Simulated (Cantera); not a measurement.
Cantera with NASA thermochemical tables; ideal gases at 1 bar, condensed phases pure. Values are per mole of reaction as written; species without (g) are pure solids or liquids, kept so even where they would boil at 1 bar. TiC, TiO: taken at fixed stoichiometry.

Task: Between 750 and 1250 K, where is each reaction favourable under standard conditions?
- 3 CO(g) + TiO → TiC + 2 CO2(g)

Result: 
- 3 CO(g) + TiO → TiC + 2 CO2(g): ΔG° is 37 kJ at 750 K and 128 kJ at 1250 K; it stays positive (K < 1). ΔH° is -98 kJ and ΔS° -181 J/K at 1250 K.
